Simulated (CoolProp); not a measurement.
A single-stage vapour-compression cycle with acetone: evaporating at 326.15 K (dew point), condensing at 348.15 K (bubble point), superheat 8 K, subcooling 8 K, compressor efficiency 0.75, no pressure losses. Each further row changes one setting.

The numbers come from the reference Helmholtz-energy equation of state, Lemmon 2006 in CoolProp. It is a short technical equation, of lower accuracy than the large ones.

| case | cooling COP | pressure ratio | discharge temperature (K) | refrigerating effect (kJ/kg) | volumetric capacity (kJ/m³) |
|---|---|---|---|---|---|
| as stated | 10.8 | 2.04 | 367.6 | 486 | 967 |
| evaporating temperature 331.15 K | 14.4 | 1.72 | 364.7 | ? | 1150 |
| condensing temperature 343.15 K | 14.2 | ? | 360.4 | 497 | 989 |
| subcooling 13 K | ? | 2.04 | 367.6 | 497 | 989 |
| superheat 18 K | 10.8 | 2.04 | 377.9 | 501 | 962 |
| compressor efficiency 0.65 | ? | 2.04 | ? | 486 | 967 |

### Question
Fill in the missing entries.

### Answer

- evaporating temperature 331.15 K, refrigerating effect (kJ/kg): 492
- condensing temperature 343.15 K, pressure ratio: 1.75
- subcooling 13 K, cooling COP: 11.1
- compressor efficiency 0.65, cooling COP: 9.39
- compressor efficiency 0.65, discharge temperature (K): 371.8
